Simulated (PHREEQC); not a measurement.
Part of a PHREEQC output (ion-association model, phreeqc.dat) (species under 1e-09 mol/kgw left out):

```
Initial solution 1.

-----------------------------Solution composition------------------------------

	Elements           Molality       Moles

	F                 9.862e-02   9.862e-02
	Na                6.600e-02   6.600e-02
	Si                2.700e-04   2.700e-04

----------------------------Description of solution----------------------------

                                       pH  =   3.395      Charge balance
                                       pe  =   4.000
    Specific Conductance (µS/cm,  20°C)  = 5055
                        Density (g/cm³)  =   1.00133
                               Volume (L)  =   1.00209
                        Activity of water  =   0.997
                 Ionic strength (mol/kgw)  =   6.536e-02
                       Mass of water (kg)  =   1.000e+00
                 Total alkalinity (eq/kg)  =  -3.262e-02
                       Temperature (°C)  =  20.00
                  Electrical balance (eq)  =  -1.135e-12
 Percent error, 100*(Cat-|An|)/(Cat+|An|)  =  -0.00
                               Iterations  =  17
                                  Total H  = 1.110440e+02
                                  Total O  = 5.550622e+01

----------------------------Distribution of species----------------------------

                                               Log       Log       Log    mole V
   Species          Molality    Activity  Molality  Activity     Gamma  cm³/mol

   H+              4.775e-04   4.029e-04    -3.321    -3.395    -0.074      0.00
   H2O             5.551e+01   9.973e-01     1.744    -0.001     0.000     18.05
F             9.862e-02
   F-              5.901e-02   4.687e-02    -1.229    -1.329    -0.100     -1.18
   HF              2.553e-02   2.591e-02    -1.593    -1.586     0.007     12.26
   HF2-            5.537e-03   4.469e-03    -2.257    -2.350    -0.093     22.01
   NaF             1.392e-03   1.413e-03    -2.856    -2.850     0.007      7.06
   SiF6-2          2.700e-04   1.166e-04    -3.569    -3.933    -0.364     43.03
Na            6.600e-02
   Na+             6.461e-02   5.239e-02    -1.190    -1.281    -0.091     -1.45
   NaF             1.392e-03   1.413e-03    -2.856    -2.850     0.007      7.06
Si            2.700e-04
   SiF6-2          2.700e-04   1.166e-04    -3.569    -3.933    -0.364     43.03

------------------------------Saturation indices-------------------------------

  Phase               SI** log IAP   log K(293 K,   1 atm)

  Chalcedony       -9.15    -12.77   -3.61  SiO2
  H2(g)           -14.83    -17.92   -3.09  H2
  H2O(g)           -1.63     -0.00    1.63  H2O
  O2(g)           -55.33    -58.19   -2.85  O2
  Quartz           -8.71    -12.77   -4.06  SiO2
  SiO2(a)         -10.01    -12.77   -2.75  SiO2

**For a gas, SI = log10(fugacity). Fugacity = pressure * phi / 1 atm.
  For ideal gases, phi = 1.
```

**Question.** What share of the F does its main species hold, and what mean charge does dissolved F carry?

**Answer.** F- holds 60 % of the F; over all its species the charge per F is -0.66.

No solid was allowed to form. Complexes and solids missing from the database can't appear. SiF6-2 is the database's only silicon fluoride. Rows of some solids may be left out of the saturation table. The pe isn't typed and stays at its default of 4, so the indices of metals, sulfur and redox gases mean little. The printed conductance leaves out ions that have no diffusion coefficient in the database.
